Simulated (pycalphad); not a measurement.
Computed with pycalphad from the COST 507 light-alloy database (1999), at 1 atm. The data set is of 1999 and partly superseded. Amounts are mole fractions of atoms.

Task: Give the equilibrium state of Si-83.93Ti (wt.%) at 1367 °C.

Result: 
```
T = 1640.00 K, P = 101325 Pa, N = 1 mol of atoms
G = -134329 J/mol, H = 2616 J/mol, S = 83.50 J/(mol K)  (SER reference)
chemical potentials (J/mol): Si -255249, Ti -94877
phase             fraction      x(Si)      x(Ti)
LIQUID              0.5044     0.1367     0.8633
SI3TI5              0.4956     0.3572     0.6428
```

Task: Give the equilibrium state of Si-83.93Ti (wt.%) at 1047 °C.

Result: SITI3, fraction 0.982, with 83.6 Ti wt.%; bcc, fraction 0.018, with 98.5 Ti wt.%.

Database names, with the compositions (at.%) that they take in these runs: SI3TI5: Ti 63 Si 36; SITI3: Ti 75 Si 25.
